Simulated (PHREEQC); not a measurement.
PHREEQC input (ion-association model, phreeqc.dat):

```
SOLUTION 1
  temp 40
  units mol/kgw
  pH 7 charge
  Cl 0.0042
  Fe(3) 0.0014
  S(6) 0.1164
  Na 0.0028
END
```

Output:

```
Initial solution 1.

-----------------------------Solution composition------------------------------

	Elements           Molality       Moles

	Cl                4.200e-03   4.200e-03
	Fe(3)             1.400e-03   1.400e-03
	Na                2.800e-03   2.800e-03
	S(6)              1.164e-01   1.164e-01

----------------------------Description of solution----------------------------

                                       pH  =   0.978      Charge balance
                                       pe  =   4.000
    Specific Conductance (µS/cm,  40°C)  = 58324
                        Density (g/cm³)  =   0.99942
                               Volume (L)  =   1.01229
                        Activity of water  =   0.996
                 Ionic strength (mol/kgw)  =   1.526e-01
                       Mass of water (kg)  =   1.000e+00
                 Total alkalinity (eq/kg)  =  -2.328e-01
                       Temperature (°C)  =  40.00
                  Electrical balance (eq)  =   1.899e-14
 Percent error, 100*(Cat-|An|)/(Cat+|An|)  =   0.00
                               Iterations  =  15
                                  Total H  = 1.112424e+02
                                  Total O  = 5.597182e+01

----------------------------Distribution of species----------------------------

                                               Log       Log       Log    mole V
   Species          Molality    Activity  Molality  Activity     Gamma  cm³/mol

   H+              1.310e-01   1.053e-01    -0.883    -0.978    -0.095      0.00
   OH-             3.830e-13   2.768e-13   -12.417   -12.558    -0.141     -3.23
   H2O             5.551e+01   9.957e-01     1.744    -0.002     0.000     18.16
Cl            4.200e-03
   Cl-             4.197e-03   3.063e-03    -2.377    -2.514    -0.137     18.66
   FeCl+2          3.324e-06   1.058e-06    -5.478    -5.976    -0.497     (0)
   FeCl2+          1.225e-08   9.200e-09    -7.912    -8.036    -0.124     (0)
   FeCl3           2.721e-12   2.818e-12   -11.565   -11.550     0.015     (0)
Fe(3)         1.400e-03
   FeSO4+          7.466e-04   5.607e-04    -3.127    -3.251    -0.124     (0)
   FeHSO4+2        5.068e-04   1.629e-04    -3.295    -3.788    -0.493     (0)
   Fe(SO4)2-       8.833e-05   6.651e-05    -4.054    -4.177    -0.123     (0)
   Fe+3            5.167e-05   7.270e-06    -4.287    -5.138    -0.852     (0)
   FeCl+2          3.324e-06   1.058e-06    -5.478    -5.976    -0.497     (0)
   FeOH+2          3.234e-06   1.029e-06    -5.490    -5.988    -0.497     (0)
   FeCl2+          1.225e-08   9.200e-09    -7.912    -8.036    -0.124     (0)
   Fe(OH)2+        7.307e-09   5.536e-09    -8.136    -8.257    -0.121     (0)
   Fe2(OH)2+4      1.479e-09   1.579e-11    -8.830   -10.802    -1.972     (0)
   FeCl3           2.721e-12   2.818e-12   -11.565   -11.550     0.015     (0)
   Fe(OH)3         1.213e-14   1.257e-14   -13.916   -13.901     0.015     (0)
   Fe3(OH)4+5      5.890e-15   4.889e-18   -14.230   -17.311    -3.081     (0)
   Fe(OH)4-        2.539e-22   1.924e-22   -21.595   -21.716    -0.121     (0)
H(0)          1.315e-13
   H2              6.575e-14   6.811e-14   -13.182   -13.167     0.015     28.59
Na            2.800e-03
   Na+             2.724e-03   2.059e-03    -2.565    -2.686    -0.122     -0.38
   NaSO4-          7.646e-05   5.792e-05    -4.117    -4.237    -0.121     16.48
   NaOH            5.502e-26   5.699e-26   -25.259   -25.244     0.015     (0)
O(0)          0.000e+00
   O2              0.000e+00   0.000e+00   -61.456   -61.441     0.015     31.40
S(6)          1.164e-01
   HSO4-           9.855e-02   7.420e-02    -1.006    -1.130    -0.123     41.38
   SO4-2           1.635e-02   5.128e-03    -1.787    -2.290    -0.504     17.33
   FeSO4+          7.466e-04   5.607e-04    -3.127    -3.251    -0.124     (0)
   FeHSO4+2        5.068e-04   1.629e-04    -3.295    -3.788    -0.493     (0)
   Fe(SO4)2-       8.833e-05   6.651e-05    -4.054    -4.177    -0.123     (0)
   NaSO4-          7.646e-05   5.792e-05    -4.117    -4.237    -0.121     16.48

------------------------------Saturation indices-------------------------------

  Phase               SI** log IAP   log K(313 K,   1 atm)

  Fe(OH)3(a)       -7.10     -2.21    4.89  Fe(OH)3
  Goethite         -0.70     -2.21   -1.51  FeOOH
  H2(g)           -10.04    -13.17   -3.13  H2
  H2O(g)           -1.14     -0.00    1.14  H2O
  Halite           -6.78     -5.20    1.58  NaCl
  Hematite          0.67     -4.42   -5.09  Fe2O3
  O2(g)           -58.46    -61.44   -2.98  O2

**For a gas, SI = log10(fugacity). Fugacity = pressure * phi / 1 atm.
  For ideal gases, phi = 1.
```

No solid was allowed to form. The solution is supersaturated, for example in Hematite (slow to form), so a real one may precipitate; this is no full list. At this temperature some constants are extrapolated from 25 °C, and those without enthalpy data are left unchanged. Rows of some solids may be left out of the saturation table. The pe isn't typed and stays at its default of 4, so the indices of metals, sulfur and redox gases mean little. Solids whose constants lack an enthalpy keep their 25 °C log K in the table.
